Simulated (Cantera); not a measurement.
A Cantera script and what it prints.

```python
import numpy as np
import cantera as ct

gas_names = """
    O
""".split()
cond_names = """
    Ti(a) Ti(b) Ti(L) TiO(a) TiO(b) TiO(L)
""".split()


def load(file, names, dense=False):
    # The tables refer to 1 bar. Condensed volumes are neglected.
    table = {s.name: s for s in ct.Species.list_from_file(file)}
    out = []
    for n in names:
        d = dict(table[n].input_data)
        d["thermo"] = dict(d["thermo"], **{"reference-pressure": 1e5})
        if dense:
            d["equation-of-state"] = {"model": "constant-volume", "density": "1e6 g/cm^3"}
        out.append(ct.Species.from_dict(d))
    return out


species = {s.name: s for s in load("nasa_gas.yaml", gas_names) + load("nasa_condensed.yaml", cond_names)}
# Each term lists the table entries of one substance; the one whose range holds T is used.
reactions = {
    'Ti + O(g) = TiO':
        [(-1, ['Ti(a)', 'Ti(b)', 'Ti(L)']), (-1, ['O']), (1, ['TiO(a)', 'TiO(b)', 'TiO(L)'])],
}


def pick(names, T):
    return next(species[n] for n in names if species[n].thermo.min_temp <= T <= species[n].thermo.max_temp)


results = []
for label, terms in reactions.items():
    print(label)
    print("     T/K   dH/kJ  dS/(J/K)   dG/kJ   log10 K")
    for T in [1075, 1275, 1475, 1675, 1875, 2075, 2275]:
        used = [(nu, pick(names, T)) for nu, names in terms]
        dH = sum(nu * s.thermo.h(T) for nu, s in used) / 1e6
        dS = sum(nu * s.thermo.s(T) for nu, s in used) / 1e3
        dG = dH - T * dS / 1e3
        logK = -dG * 1e6 / (ct.gas_constant * T * np.log(10))
        results.append((label, T, dH, dS, dG, logK, [s.name for _, s in used]))
        print(f"{T:8g} {dH:8.1f} {dS:8.1f} {dG:8.1f} {logK:8.2f}")
```

It prints:

```
Ti + O(g) = TiO
     T/K   dH/kJ  dS/(J/K)   dG/kJ   log10 K
    1075   -790.6   -156.6   -622.3    30.24
    1275   -788.7   -155.3   -590.6    24.20
    1475   -785.9   -153.3   -559.8    19.82
    1675   -782.9   -151.4   -529.3    16.51
    1875   -779.9   -149.7   -499.2    13.91
    2075   -751.0   -135.7   -469.5    11.82
    2275   -751.1   -135.7   -442.4    10.16
```

Cantera with NASA thermochemical tables; ideal gases at 1 bar, condensed phases pure. TiO: taken at fixed stoichiometry. Condensed species are held in their standard states even where they would react or evaporate.
